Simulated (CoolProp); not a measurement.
A single-stage vapour-compression cycle with the fluid: evaporating at 264.15 K (dew point), condensing at 319.15 K (bubble point), superheat 0 K, subcooling 5 K, compressor efficiency 0.8, no pressure losses. The same conditions are run with several fluids, on thermodynamics alone (safety and materials aside).

Computed with CoolProp (reference Helmholtz-energy equation of state of each fluid (n-butane: Bücker 2006; R124: de Vries 1995; R22: Kamei 1995; R236FA: Pan 2012; R407C: Lemmon 2003; 1-butene: Lemmon 2005)). Blends and air are pseudo-pure fits.

```csv
fluid,cooling COP,pressure ratio,discharge temperature (K),refrigerating effect (kJ/kg),volumetric capacity (kJ/m³)
n-butane,___,6.15,___,273,541
R124,3.02,6.10,325.0,___,810
R22,3.02,4.82,355.7,151,2390
R236FA,2.93,7.10,319.1,102,___
R407C,___,6.08,350.5,___,2050
1-butene,___,5.89,___,281,681
```

Problem. Fill in the missing entries.

Solution. 
- n-butane, cooling COP: 3.13
- n-butane, discharge temperature (K): 323.8
- R124, refrigerating effect (kJ/kg): 108
- R236FA, volumetric capacity (kJ/m³): 537
- R407C, cooling COP: 2.57
- R407C, refrigerating effect (kJ/kg): 143
- 1-butene, cooling COP: 3.17
- 1-butene, discharge temperature (K): 331.2

The compression ends wet for: R236FA.
